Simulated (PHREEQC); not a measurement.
Consider water at 88 °C with 0.0012 mol/kgw HF, 0.0012 mol/kgw (CH3)4NF, 7.4e-05 mol/kgw (NH4)2SiF6 and 0.00038 mol/kgw H3PO4. Closed to the air; pH follows from the charge balance.

Model: ion-association model, phreeqc.dat, run in PHREEQC.

This is a speciation only: nothing precipitates in the calculation.

Estimate the pH.

pH 3.60.

In which forms is F present?

HF 56 %, F- 44 %, HF2- 0.6 % of the F.

(CH3)4N+ isn't in the database: it is added as a free cation with an ion size of 4 Å. Away from 25 °C the constants follow the database's enthalpies or fits; those with neither stay at their 25 °C values. SiF6-2 is the database's only silicon fluoride.
